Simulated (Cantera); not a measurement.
Standard-state values (1 bar) from the NASA 1993 polynomials, evaluated with Cantera. Values are per mole of reaction as written; species without (g) are pure solids or liquids, kept so even where they would boil at 1 bar.

6 LiOH = 3 H2O(g) + O3(g) + 6 Li(g), with ΔH° = 3281.7 kJ and ΔS° = 1380.3 J/K at 300 K.

How far is the shortcut ΔG° ≈ ΔH°(300 K) − T·ΔS°(300 K) from the full temperature-dependent value at 1625, 1675, 1725, 1775, 1825, 1875, 1925, 1975 K?


```csv
T (K),shortcut (kJ),full (kJ),difference (kJ),difference in log10 K,condensed phases
1625,1038.7,1366.9,-328.2,10.55,LiOH(l)
1675,969.6,1319.1,-349.4,10.90,LiOH(l)
1725,900.6,1271.6,-371.0,11.23,LiOH(l)
1775,831.6,1224.4,-392.8,11.56,LiOH(l)
1825,762.6,1177.4,-414.8,11.87,LiOH(l)
1875,693.6,1130.7,-437.1,12.18,LiOH(l)
1925,624.6,1084.2,-459.6,12.47,LiOH(l)
1975,555.5,1038.0,-482.4,12.76,LiOH(l)
```
The shortcut ignores heat capacities and the phase changes listed.
